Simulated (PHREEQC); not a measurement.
Synthetic water in mg/L, 20 °C, pH 6.49, pe 12.4: Na 3.06; K 0.376; Ca 8.46; Mg 10.3; Cl 3.95; S(6) as SO4 51.7; Alkalinity as HCO3 9.1; Ba 0.735; Li 0.00267; Si as SiO2 0.0374; Cd 0.597.

Na is adjusted to close the charge balance.
Valence states are taken as typed.

Equilibrium calculation in PHREEQC: ion-association model, phreeqc.dat.

Each row changes one thing in this solution. This is a speciation only: nothing precipitates in the calculation.

```csv
case,ionic strength (mol/kgw),SO4-2 (mol/kgw),Mg+2 (mol/kgw),Ca+2 (mol/kgw),HCO3- (mol/kgw),CO2 (mol/kgw),SI of Otavite (CdCO3),SI of Barite (BaSO4)
as made,0.00236,0.000499,0.000396,0.000200,0.000149,0.000110,-1.05,+1.07
all concentrations times 4 at the same typed pH,0.00860,0.00179,0.00144,0.000734,0.000586,0.000416,-0.00,+1.99
pH from 6.49 to 6.79 at the same alkalinity,0.00236,0.000499,0.000396,0.000200,0.000148,___,-0.75,+1.07
Alkalinity from 9.1 to 18.2 mg/L,___,0.000499,0.000396,0.000199,0.000297,___,-0.75,+1.07
temperature from 20 to 40 °C at the same typed pH,___,0.000484,0.000382,0.000198,0.000148,9.02e-5,___,+0.88
```

Q: Complete the blanks.

A: 
- pH from 6.49 to 6.79 at the same alkalinity, CO2 (mol/kgw): 5.50e-5
- Alkalinity from 9.1 to 18.2 mg/L, ionic strength (mol/kgw): 0.00251
- Alkalinity from 9.1 to 18.2 mg/L, CO2 (mol/kgw): 0.000219
- temperature from 20 to 40 °C at the same typed pH, ionic strength (mol/kgw): 0.00230
- temperature from 20 to 40 °C at the same typed pH, SI of Otavite (CdCO3): -0.90

Complexes and solids missing from the database can't appear. Some of these states are supersaturated (in Barite, for instance). Away from 25 °C the constants follow the database's enthalpies or fits; those with neither stay at their 25 °C values.
